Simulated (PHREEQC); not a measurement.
Na2CO3 is added in steps, without added water, to 1 kg of water holding 0.0017 mol H2SO4 and 0.00017 mol CuSO4, at 55 °C. O2 is buffered at 0.21 atm. CO2 from the air is kept out. Precipitation was switched off in this run.

Base run: PHREEQC, ion-association model, wateq4f.dat. Each further column changes one thing. The table gives pH.

```json
[
 {"Na2CO3 added (mol)": "0", "base": "2.58", "diluted 2-fold with water": "2.84", "H2SO4 left out": "5.47", "CuSO4 left out": "2.57", "solids may form": "2.58"},
 {"Na2CO3 added (mol)": "0.000765", "base": "2.85", "diluted 2-fold with water": "3.84", "H2SO4 left out": "9.53", "CuSO4 left out": "2.84", "solids may form": "2.85"},
 {"Na2CO3 added (mol)": "0.00153", "base": "3.60", "diluted 2-fold with water": "6.94", "H2SO4 left out": "9.86", "CuSO4 left out": "3.59", "solids may form": "3.60"},
 {"Na2CO3 added (mol)": "0.002295", "base": "6.21", "diluted 2-fold with water": "9.16", "H2SO4 left out": "10.00", "CuSO4 left out": "6.28", "solids may form": "6.05"},
 {"Na2CO3 added (mol)": "0.002805", "base": "6.69", "diluted 2-fold with water": "9.47", "H2SO4 left out": "10.05", "CuSO4 left out": "6.81", "solids may form": "6.59"},
 {"Na2CO3 added (mol)": "0.00357", "base": "7.75", "diluted 2-fold with water": "9.68", "H2SO4 left out": "10.12", "CuSO4 left out": "8.56", "solids may form": "7.50"},
 {"Na2CO3 added (mol)": "0.004335", "base": "9.02", "diluted 2-fold with water": "9.80", "H2SO4 left out": "10.16", "CuSO4 left out": "9.23", "solids may form": "9.01"},
 {"Na2CO3 added (mol)": "0.0051", "base": "9.33", "diluted 2-fold with water": "9.88", "H2SO4 left out": "10.20", "CuSO4 left out": "9.46", "solids may form": "9.33"}
]
```

In at least one series the solution becomes supersaturated in solids that the run did not let form, among them Tenorite, Malachite, Brochantite, Antlerite. At this temperature some constants are extrapolated from 25 °C, and those without enthalpy data are left unchanged. The database's constant for dissolved Cu(OH)2 is higher than later reviews accept. Solids allowed in the column 'solids may form': Tenorite, Malachite, Brochantite, Antlerite, Mirabilite, Chalcanthite, Nahcolite, Natron.
